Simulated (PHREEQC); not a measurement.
PHREEQC input (ion-association model, phreeqc.dat):

```
SOLUTION 1
  temp 10
  units mmol/kgw
  pH 7 charge
END
USE solution 1
INCREMENTAL_REACTIONS true
KINETICS 1
  Quartz
    -formula SiO2
    -m0 0.014
    -parms 8.4 1
  -steps 2000 1170 1850 2940 4640 7400 11700 18500 29400 46400 74000 117000 185000 294000 464000 740000
  -cvode true
EQUILIBRIUM_PHASES 1
  O2(g) -0.68 10
SELECTED_OUTPUT 1
  -reset false
  -pH true
  -pe true
  -ionic_strength true
  -water true
  -kinetic_reactants Quartz
  -totals Si
  -molalities H+ H4SiO4 OH- O2 H3SiO4- H2SiO4-2
  -saturation_indices Quartz
PRINT
  -reset false
END
```

Selected output (columns that matter, 16 of 16 rows; time (s) added in front):

```
time (s)	pH	mu	Si	m_H+	m_H4SiO4	si_Quartz	dk_Quartz
2000	7.2657	5.4251e-08	6.9856e-13	5.4251e-08	6.9749e-13	-7.9435	-6.9856e-13
3170	7.2657	5.4251e-08	1.1072e-12	5.4251e-08	1.1055e-12	-7.7434	-4.0866e-13
5020	7.2657	5.4251e-08	1.7534e-12	5.4251e-08	1.7507e-12	-7.5438	-6.4617e-13
7960	7.2657	5.4251e-08	2.7803e-12	5.4251e-08	2.776e-12	-7.3436	-1.0269e-12
12600	7.2657	5.4251e-08	4.4009e-12	5.4251e-08	4.3942e-12	-7.1441	-1.6207e-12
20000	7.2657	5.4251e-08	6.9856e-12	5.4251e-08	6.9749e-12	-6.9435	-2.5847e-12
31700	7.2657	5.4251e-08	1.1072e-11	5.4251e-08	1.1055e-11	-6.7434	-4.0866e-12
50200	7.2657	5.4251e-08	1.7534e-11	5.4251e-08	1.7507e-11	-6.5438	-6.4617e-12
79600	7.2657	5.4251e-08	2.7803e-11	5.4251e-08	2.776e-11	-6.3436	-1.0269e-11
126000	7.2657	5.4251e-08	4.4009e-11	5.4251e-08	4.3942e-11	-6.1441	-1.6207e-11
200000	7.2657	5.4251e-08	6.9856e-11	5.4251e-08	6.9749e-11	-5.9435	-2.5847e-11
317000	7.2657	5.4251e-08	1.1072e-10	5.4251e-08	1.1055e-10	-5.7434	-4.0866e-11
502000	7.2657	5.4251e-08	1.7534e-10	5.4251e-08	1.7507e-10	-5.5438	-6.4617e-11
796000	7.2657	5.4251e-08	2.7803e-10	5.4251e-08	2.776e-10	-5.3436	-1.0269e-10
1.26e+06	7.2657	5.4252e-08	4.4009e-10	5.4251e-08	4.3942e-10	-5.1441	-1.6206e-10
2e+06	7.2657	5.4252e-08	6.9855e-10	5.4252e-08	6.9749e-10	-4.9435	-2.5846e-10
```

Constants without temperature data keep their 25 °C values here.
